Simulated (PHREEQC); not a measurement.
0.16 mol of Quartz (SiO2) reacts with 1 kg of water at 40 °C by the database's rate law, with 17 m² per mol, salt factor 1. Oxygen is held at 0.21 atm. CO2 from the air is kept out. Nothing may precipitate in this run.

Equilibrium calculation in PHREEQC: ion-association model, phreeqc.dat.

Task: Predict SI of Quartz at time (s) = 9510, 6000000.

Result: 
| time (s) | SI of Quartz |
|---|---|
| 9510 | -4.75 |
| 6000000 | -1.96 |

Species that the database lacks are ignored. Constants without temperature data keep their 25 °C values here.
